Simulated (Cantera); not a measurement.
Feed: 1 mol Cu, 6.2 mol NH₃, 0.76 mol CO, equilibrated at 0.0750 Torr.

These are equilibrium values from Cantera (NASA tables, ideal gas, pure condensed phases), not measurements of a reactor. Candidate condensed phases: C, C₆H₆, C₇H₈, C₈H₁₈, Cu, CuO, Cu(OH)₂, Cu₂O, H₂O; 139 gas species. Kinetics and transport are ignored.

Q: At 950 K, list the 3 most abundant gas species with their mole fractions, and the condensed phases.

A: H₂ 0.707, N₂ 0.236, CO 0.0577. Condensed: Cu(s).
